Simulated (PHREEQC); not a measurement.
PHREEQC input (ion-association model, wateq4f.dat):

```
SOLUTION 1
  temp 25
  units mmol/kgw
  pH 7 charge
  As(3) 1.9
  Cl 0.058
  Pb 0.029
END
```

Output:

```
Initial solution 1.

-----------------------------Solution composition------------------------------

	Elements           Molality       Moles

	As(3)             1.900e-03   1.900e-03
	Cl                5.800e-05   5.800e-05
	Pb                2.900e-05   2.900e-05

----------------------------Description of solution----------------------------

                                       pH  =   5.862      Charge balance
                                       pe  =   4.000
                        Activity of water  =   1.000
                 Ionic strength (mol/kgw)  =   8.748e-05
                       Mass of water (kg)  =   1.000e+00
                 Total alkalinity (eq/kg)  =  -3.950e-14
                       Temperature (°C)  =  25.00
                  Electrical balance (eq)  =   1.752e-13
 Percent error, 100*(Cat-|An|)/(Cat+|An|)  =   0.00
                               Iterations  =   5
                                  Total H  = 1.110181e+02
                                  Total O  = 5.551192e+01

----------------------------Distribution of species----------------------------

                                               Log       Log       Log    mole V
   Species          Molality    Activity  Molality  Activity     Gamma  cm³/mol

   H+              1.388e-06   1.374e-06    -5.858    -5.862    -0.005      0.00
   OH-             7.368e-09   7.288e-09    -8.133    -8.137    -0.005     (0)
   H2O             5.551e+01   1.000e+00     1.744    -0.000     0.000     18.07
As(3)         1.900e-03
   H3AsO3          1.899e-03   1.899e-03    -2.721    -2.721     0.000     (0)
   H2AsO3-         9.895e-07   9.788e-07    -6.005    -6.009    -0.005     (0)
   H4AsO3+         1.306e-09   1.292e-09    -8.884    -8.889    -0.005     (0)
   HAsO3-2         1.485e-15   1.422e-15   -14.828   -14.847    -0.019     (0)
   AsO3-3          2.277e-25   2.066e-25   -24.643   -24.685    -0.042     (0)
Cl            5.800e-05
   Cl-             5.794e-05   5.731e-05    -4.237    -4.242    -0.005     (0)
   PbCl+           6.304e-08   6.236e-08    -7.200    -7.205    -0.005     (0)
   PbCl2           5.664e-12   5.664e-12   -11.247   -11.247     0.000     (0)
   PbCl3-          2.607e-16   2.579e-16   -15.584   -15.589    -0.005     (0)
   PbCl4-2         7.387e-21   7.073e-21   -20.132   -20.150    -0.019     (0)
H(0)          2.671e-23
   H2              1.336e-23   1.336e-23   -22.874   -22.874     0.000     (0)
O(0)          0.000e+00
   O2              0.000e+00   0.000e+00   -46.631   -46.631     0.000     (0)
Pb            2.900e-05
   Pb+2            2.854e-05   2.733e-05    -4.544    -4.563    -0.019     (0)
   PbOH+           3.922e-07   3.880e-07    -6.406    -6.411    -0.005     (0)
   PbCl+           6.304e-08   6.236e-08    -7.200    -7.205    -0.005     (0)
   Pb2OH+3         2.618e-10   2.374e-10    -9.582    -9.625    -0.042     (0)
   Pb(OH)2         1.099e-10   1.099e-10    -9.959    -9.959     0.000     (0)
   PbCl2           5.664e-12   5.664e-12   -11.247   -11.247     0.000     (0)
   Pb3(OH)4+2      7.897e-15   7.562e-15   -14.103   -14.121    -0.019     (0)
   Pb(OH)3-        9.286e-16   9.186e-16   -15.032   -15.037    -0.005     (0)
   PbCl3-          2.607e-16   2.579e-16   -15.584   -15.589    -0.005     (0)
   PbCl4-2         7.387e-21   7.073e-21   -20.132   -20.150    -0.019     (0)
   Pb(OH)4-2       1.600e-21   1.532e-21   -20.796   -20.815    -0.019     (0)

------------------------------Saturation indices-------------------------------

  Phase               SI** log IAP   log K(298 K,   1 atm)

  Arsenolite       -4.06     -5.44   -1.38  As2O3
  As_native       -19.78    -32.31  -12.53  As
  Claudetite       -4.10     -5.44   -1.34  As2O3
  Cotunnite        -8.28    -13.05   -4.77  PbCl2
  H2(g)           -19.72    -22.87   -3.15  H2
  H2O(g)           -1.51     -0.00    1.51  H2O
  Litharge         -5.56      7.16   12.72  PbO
  Massicot         -5.75      7.16   12.91  PbO
  Minium          -32.48     41.21   73.69  Pb3O4
  O2(g)           -43.74    -46.63   -2.89  O2
  Pb(OH)2          -0.99      7.16    8.15  Pb(OH)2
  Pb2O(OH)2       -11.88     14.32   26.20  PbO:Pb(OH)2
  Pb2O3           -26.99     34.05   61.04  Pb2O3
  PbMetal         -16.83    -12.56    4.27  Pb
  PbO:0.3H2O       -5.82      7.16   12.98  PbO:0.33H2O
  Plattnerite     -22.41     26.89   49.30  PbO2

**For a gas, SI = log10(fugacity). Fugacity = pressure * phi / 1 atm.
  For ideal gases, phi = 1.
```

No solid was allowed to form. Rows of some solids may be left out of the saturation table. The pe isn't typed and stays at its default of 4, so the indices of metals, sulfur and redox gases mean little.
